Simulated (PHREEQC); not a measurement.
A made-up water analysis in mg/L, 25 °C, pH 7.27, pe -0.9: Na 3.45; K 0.016; Ca 19.3; Mg 7.04; Cl 17.8; S(6) as SO4 14.9; Alkalinity as HCO3 49.8; N(-3) as NH4 0.571; Ba 2.75; Br 0.0144; Fe(2) 0.143; B 0.0104; Si as SiO2 0.0231.

Valence states are taken as typed.

Equilibrium calculation in PHREEQC: ion-association model, phreeqc.dat.

```tsv
quantity	before	after
SO4-2 (mol/kgw)	0.000141	0.000131
CO2 (mol/kgw)	9.22e-5	8.14e-5
CaSO4 (mol/kgw)	7.56e-6	9.02e-6
MgSO4 (mol/kgw)	5.98e-6	1.42e-5
CaHCO3+ (mol/kgw)	3.88e-6	5.16e-6
MgHCO3+ (mol/kgw)	2.14e-6	2.88e-6
SI of Siderite (FeCO3)	-1.01	-0.63
SI of Barite (BaSO4)	+1.08	+0.72
```

**Question.** What was changed between the two runs?
A) pH from 7.27 to 6.27 at the same alkalinity
B) S(6) from 14.9 to 29.8 mg/L
C) temperature from 25 to 70 °C at the same typed pH
D) pH from 7.27 to 6.97 at the same alkalinity

**Answer.** C, temperature from 25 to 70 °C at the same typed pH

This is a speciation only: nothing precipitates in the calculation. Some of these states are supersaturated (in Barite, for instance). Away from 25 °C the constants follow the database's enthalpies or fits; those with neither stay at their 25 °C values.
